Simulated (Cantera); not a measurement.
## Adiabatic ignition

An adiabatic, constant-pressure homogeneous reactor starts with 4.91 % C2H4, 8.64 % O2, 86.4 % N2, at 1650 K and 7500 Torr.

Model: GRI-Mech 3.0 (53 species, 325 reactions), integrated in Cantera. GRI-Mech 3.0 was tuned for natural gas; its chemistry of ethylene as a main component is partial and can be far from experiment.

```tsv
t (s)	T (K)	x C2H4	x O2	x O	x H2	x NO	x C2H2
3.00e-6	1743	0.0311	0.0695	0.000274	0.00981	8.11e-8	0.00261
8.05e-6	2406	1.06e-7	0.000357	0.000234	0.0343	0.000114	0.000145
2.16e-5	2434	3.60e-11	4.33e-5	7.16e-5	0.0381	0.000204	1.09e-7
5.79e-5	2450	<1e-12	1.21e-5	2.05e-5	0.0386	0.000226	1.95e-10
0.000155	2456	<1e-12	4.93e-6	8.72e-6	0.0389	0.000226	<1e-12
0.000417	2457	<1e-12	4.34e-6	7.74e-6	0.0389	0.000209	<1e-12
0.00112	2457	<1e-12	4.35e-6	7.76e-6	0.0388	0.000173	<1e-12
0.00300	2458	<1e-12	4.38e-6	7.80e-6	0.0388	0.000128	<1e-12
0.00805	2458	<1e-12	4.39e-6	7.82e-6	0.0388	0.000103	<1e-12
0.0216	2458	<1e-12	4.39e-6	7.82e-6	0.0388	9.95e-5	<1e-12
0.0579	2458	<1e-12	4.39e-6	7.82e-6	0.0388	9.95e-5	<1e-12
0.155	2458	<1e-12	4.39e-6	7.82e-6	0.0388	9.95e-5	<1e-12
0.417	2458	<1e-12	4.39e-6	7.82e-6	0.0388	9.95e-5	<1e-12
1.12	2458	<1e-12	4.39e-6	7.82e-6	0.0388	9.95e-5	<1e-12
3.00	2458	<1e-12	4.39e-6	7.82e-6	0.0388	9.95e-5	<1e-12
```
x: mole fraction; the columns are a selection and need not sum to one.

| Item | Value |
|---|---|
| time of steepest temperature rise | 3.35 µs |
| temperature at 3.00 s | 2458 K |
| equilibrium temperature | 2458 K |
| x(C2H4) at 3.00 s | <1e-12 (gas-phase equilibrium <1e-12) |
| x(O2) at 3.00 s | 4.39e-6 (gas-phase equilibrium 4.39e-6) |
| x(O) at 3.00 s | 7.82e-6 (gas-phase equilibrium 7.82e-6) |
